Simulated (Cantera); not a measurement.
Source: NASA polynomial tables (part measured, part estimated), evaluated in Cantera. Values are per mole of reaction as written; species without (g) are pure solids or liquids, kept so even where they would boil at 1 bar.

6 CsOH + 3 F2(g) = 2 O3(g) + 6 Cs + 6 HF(g)

```json
[
 {"T (K)": "500", "ΔH° (kJ)": "1098.0", "ΔS° (J/K)": "733.5", "ΔG° (kJ)": "731.3", "log10 K": "-76.39", "condensed phases": "CsOH(s), Cs(l)"},
 {"T (K)": "575", "ΔH° (kJ)": "[?]", "ΔS° (J/K)": "[?]", "ΔG° (kJ)": "[?]", "log10 K": "[?]", "condensed phases": "CsOH(s), Cs(l)"},
 {"T (K)": "650", "ΔH° (kJ)": "1048.9", "ΔS° (J/K)": "648.7", "ΔG° (kJ)": "627.2", "log10 K": "-50.40", "condensed phases": "CsOH(l), Cs(l)"},
 {"T (K)": "725", "ΔH° (kJ)": "1038.4", "ΔS° (J/K)": "633.5", "ΔG° (kJ)": "579.1", "log10 K": "-41.72", "condensed phases": "CsOH(l), Cs(l)"},
 {"T (K)": "800", "ΔH° (kJ)": "1027.9", "ΔS° (J/K)": "619.7", "ΔG° (kJ)": "532.1", "log10 K": "-34.74", "condensed phases": "CsOH(l), Cs(l)"},
 {"T (K)": "875", "ΔH° (kJ)": "1017.6", "ΔS° (J/K)": "607.4", "ΔG° (kJ)": "486.1", "log10 K": "-29.02", "condensed phases": "CsOH(l), Cs(l)"},
 {"T (K)": "950", "ΔH° (kJ)": "1007.5", "ΔS° (J/K)": "596.3", "ΔG° (kJ)": "441.0", "log10 K": "-24.25", "condensed phases": "CsOH(l), Cs(l)"},
 {"T (K)": "1025", "ΔH° (kJ)": "[?]", "ΔS° (J/K)": "[?]", "ΔG° (kJ)": "[?]", "log10 K": "[?]", "condensed phases": "CsOH(l), Cs(l)"},
 {"T (K)": "1100", "ΔH° (kJ)": "988.5", "ΔS° (J/K)": "577.8", "ΔG° (kJ)": "353.0", "log10 K": "-16.76", "condensed phases": "CsOH(l), Cs(l)"},
 {"T (K)": "1175", "ΔH° (kJ)": "979.8", "ΔS° (J/K)": "570.1", "ΔG° (kJ)": "309.9", "log10 K": "-13.78", "condensed phases": "CsOH(l), Cs(l)"},
 {"T (K)": "1250", "ΔH° (kJ)": "971.8", "ΔS° (J/K)": "563.5", "ΔG° (kJ)": "267.4", "log10 K": "-11.17", "condensed phases": "CsOH(l), Cs(l)"}
]
```

Q: Fill in the missing entries.

A: 
- 575, ΔH° (kJ): 1086.8
- 575, ΔS° (J/K): 712.6
- 575, ΔG° (kJ): 677.1
- 575, log10 K: -61.50
- 1025, ΔH° (kJ): 997.8
- 1025, ΔS° (J/K): 586.5
- 1025, ΔG° (kJ): 396.6
- 1025, log10 K: -20.21
